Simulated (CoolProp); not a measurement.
The fluid at 298.15 K and 0.006 MPa expands adiabatically to 0.000484 MPa with isentropic efficiency 1. The same conditions are run with several fluids, on thermodynamics alone (safety and materials aside).

Computed with CoolProp (reference Helmholtz-energy equation of state of each fluid (ethanol: Schroeder 2014; R236EA: Rui 2013; CHF3 (R23): Penoncello 2003; R11: Jacobsen 1992)).

```tsv
fluid	work (kJ/kg)	final temperature (K)	final phase	final density (kg/m³)
ethanol	121	257.3	two-phase, vapour fraction 0.931	0.0112
R236EA	37.8	251.4	gas	0.0352
CHF3 (R23)	71.9	187.3	gas	0.0218
R11	39.6	224.4	gas	0.0357
```
